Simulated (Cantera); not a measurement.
An isothermal, constant-pressure homogeneous reactor starts with 0.617 % CH2O, 1.47 % O2, 97.9 % N2, at 973 K and 3750 Torr.

Model: GRI-Mech 3.0 (53 species, 325 reactions), integrated in Cantera. Below about 1000 K GRI-Mech 3.0 lacks low-temperature oxidation paths.

### Question
Predict: x(O2) at 4.00 s; x(H) at 4.00 s; x(N2O) at 4.00 s; x(H2O2) at 4.00 s.

### Answer
| Property | Value |
|---|---|
| x(O2) at 4.00 s | 0.00958 (gas-phase equilibrium 0.00852) |
| x(H) at 4.00 s | 1.03e-9 (gas-phase equilibrium <1e-12) |
| x(N2O) at 4.00 s | 1.32e-7 (gas-phase equilibrium 1.10e-9) |
| x(H2O2) at 4.00 s | 2.12e-7 (gas-phase equilibrium 2.51e-12) |
